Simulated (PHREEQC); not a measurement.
NaOH is added in steps, without added water, to 1 kg of water holding 0.21 mol/kgw HF, 0.00021 mol/kgw NH4F, 3.1e-05 mol/kgw H2SiF6 and 0.0019 mol/kgw HCl, at 80 °C. Oxygen is held at 0.21 atm. The system is closed to CO2. Solids allowed: Quartz, Halite. Others were left out.

Base run: PHREEQC, ion-association model, wateq4f.dat. Each further column changes one thing. The table gives pH.

```csv
NaOH added (mol),base,HF from 0.21 to 0.42 mol/kgw,HF from 0.21 to 0.042 mol/kgw,no solid may form
0,2.03,1.84,2.39,2.03
0.01917,2.45,2.11,3.43,2.45
0.03833,2.76,2.33,4.42,2.76
0.0575,3.00,2.51,10.63,3.00
0.06708,3.11,2.59,10.86,3.11
0.08625,3.31,2.73,11.11,3.31
0.1054,3.50,2.85,11.27,3.50
0.1246,3.69,2.97,11.38,3.69
0.1437,3.90,3.08,11.46,3.90
0.1629,4.14,3.19,11.53,4.14
0.1725,4.27,3.25,11.56,4.27
0.1917,4.65,3.36,11.62,4.65
0.2108,5.95,3.47,11.67,5.95
0.23,10.69,3.58,11.71,10.69
```

wateq4f.dat counts part of the HF as a dimer, H2F2, which phreeqc.dat doesn't know; its constant is uncertain. At this temperature some constants are extrapolated from 25 °C, and those without enthalpy data are left unchanged. SiF6-2 is the database's only silicon fluoride.
